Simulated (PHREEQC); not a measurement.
Consider water at 15 °C with 70 mmol/kgw NH4Cl, 3.4 mmol/kgw Na2HPO4 and 86 mmol/kgw NaCl. Closed to the air; pH follows from the charge balance.

All values are PHREEQC results (ion-association model, wateq4f.dat), not measurements.

| quantity | before | after |
|---|---|---|
| pH | 7.57 | 7.40 |
| ionic strength (mol/kgw) | 0.165 | 0.160 |
| HPO4-2 (mol/kgw) | 0.00271 | 0.00126 |
| H2PO4- (mol/kgw) | 0.000533 | 0.000366 |
| NaHPO4- (mol/kgw) | 0.000158 | 7.15e-5 |
| PO4-3 (mol/kgw) | 1.50e-7 | 4.72e-8 |
| SI of Halite (NaCl) | -3.66 | -3.67 |

**Question.** What was changed between the two runs?
A) NaCl replaced by NaAsO2 at the same molality
B) Na2HPO4 from 0.0034 to 0.0017 mol/kgw
C) NH4Cl left out
D) Na2HPO4 from 0.0034 to 0.00306 mol/kgw
E) NH4Cl from 0.07 to 0.035 mol/kgw

**Answer.** B, Na2HPO4 from 0.0034 to 0.0017 mol/kgw

Precipitation was switched off in this run. H3PO4, which wateq4f.dat lacks, is added to it with the constant of phreeqc.dat.
